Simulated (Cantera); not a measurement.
# Equilibrium for titanium nitride, carbide and oxide coatings: Ti + C3H8 + N2

Charge: 1 mol Ti, 0.29 mol C3H8, 32 mol N2, at 0.133 bar.

Method: chemical equilibrium by Gibbs-energy minimisation in Cantera with the NASA 1993 tables (ideal gas, pure condensed phases). Candidate condensed phases: C, C6H6, C7H8, C8H18, Ti, TiC, TiN; 93 gas species. Mutual solubility and eutectic melting of coexisting phases are not modelled. TiN, TiC: taken at fixed stoichiometry. Condensed phases not in the tables: solid solutions among these carbides, nitrides and lower oxides. Rates play no part.

```tsv
T (°C)	x N2	x H2	x HCN	x H	x HNC	x CH4	x C2H2 (acetylene)	x NH3	n C(graphite)	n TiN(s)	n TiC(s)
752	0.964	0.0355	1.42e-6	2.25e-9	2.50e-9	1.23e-5	7.83e-11	4.33e-7	0.870	1.00	0
852	0.964	0.0355	5.68e-6	2.29e-8	1.89e-8	4.85e-6	8.16e-10	2.43e-7	0.870	1.00	0
952	0.964	0.0355	1.81e-5	1.61e-7	1.02e-7	2.21e-6	5.76e-9	1.49e-7	0.869	1.00	0
1052	0.964	0.0355	4.83e-5	8.44e-7	4.28e-7	1.13e-6	3.02e-8	9.84e-8	0.868	1.00	0
1152	0.964	0.0355	0.000112	3.52e-6	1.46e-6	6.32e-7	1.25e-7	6.87e-8	0.866	1.00	0
1252	0.964	0.0354	0.000232	1.22e-5	4.25e-6	3.81e-7	4.28e-7	5.01e-8	0.862	1.00	0
1352	0.964	0.0353	0.000440	3.63e-5	1.08e-5	2.44e-7	1.25e-6	3.79e-8	0.855	1.00	0
1452	0.965	0.0347	0.000660	9.47e-5	2.10e-5	1.38e-7	2.37e-6	2.90e-8	0	0.153	0.847
1552	0.965	0.0346	0.000625	0.000224	2.50e-5	5.59e-8	1.81e-6	2.34e-8	0	0.152	0.848
```
x: gas mole fraction; n: condensed amount in mol.

From 752 °C to 1352 °C the condensed part is C(graphite) + TiN(s). From 1452 °C to 1552 °C the condensed part is TiC(s) + TiN(s).
